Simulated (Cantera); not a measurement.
What does this Cantera script print?

```python
import numpy as np
import cantera as ct

gas_names = """
    Br Br2 H HBr H2 Si SiBr SiBr2 SiBr3 SiBr4 SiH SiHBr3 SiH2 SiH2Br2 SiH3 SiH3Br SiH4 Si2 Si3
""".split()
cond_names = """
    Br2(cr) Br2(L) Si(cr) Si(L)
""".split()


# ... load() reads the species with a 1 bar reference pressure and builds the phases ...
atoms = {
    'Si': {'Si': 1},
    'HBr': {'H': 1, 'Br': 1},
}
top_T = {}  # K; cautious upper limits of use, not melting points


# ... equilibrate(T, P, feed) seeds the gas with the atoms and calls Mixture.equilibrate('TP', solver="vcs", rtol=1e-11, max_steps=5000) ...
results = []
feed = {'Si': 1, 'HBr': 5.4}  # mol
P = 12000  # Pa
for T in [950, 1000, 1050, 1100, 1150, 1200, 1250, 1300, 1350, 1400]:
    mix = equilibrate(T, P, feed)
    results.append((T, P, feed, dict(zip(mix.species_names, mix.species_moles))))

top = {s: max(r[3][s] / sum(r[3][g] for g in gas_names) for r in results) for s in gas_names}
cols = sorted((s for s in top if top[s] > 0.001), key=lambda s: -top[s])[:6]
seen = [c for c in cond_names if any(r[3].get(c, 0) > 1e-12 for r in results)]
print("log10 of partial pressures in bar; condensed amounts in mol")
print(f"{'T/K':>10s}" + "".join(f"{s[:9]:>10s}" for s in cols + seen))
for T, P, feed, n in results:
    ng = sum(n[g] for g in gas_names)
    print(f"{T:10.4g}" + "".join(f"{np.log10(max(n[s] / ng * P / 1e5, 1e-99)):10.3f}" for s in cols)
          + "".join(f"{n.get(c, 0):10.4g}" for c in seen))
```

Output:

```
log10 of partial pressures in bar; condensed amounts in mol
       T/K        H2       HBr     SiBr4     SiBr2     SiBr3    SiHBr3
       950    -1.264    -1.417    -1.566    -6.305    -5.219    -3.994
      1000    -1.265    -1.416    -1.567    -5.541    -4.750    -3.805
      1050    -1.266    -1.415    -1.569    -4.854    -4.327    -3.636
      1100    -1.267    -1.412    -1.573    -4.236    -3.948    -3.487
      1150    -1.271    -1.407    -1.580    -3.686    -3.610    -3.360
      1200    -1.278    -1.396    -1.595    -3.207    -3.318    -3.263
      1250    -1.292    -1.376    -1.623    -2.810    -3.078    -3.206
      1300    -1.315    -1.345    -1.671    -2.500    -2.895    -3.197
      1350    -1.348    -1.308    -1.741    -2.269    -2.767    -3.234
      1400    -1.387    -1.271    -1.834    -2.098    -2.684    -3.309
```

Equilibrium computed with Cantera from the NASA thermochemical tables; the gas is ideal and each condensed phase is pure. The tables' values for SiBr3 are old estimates; treat these amounts as uncertain.
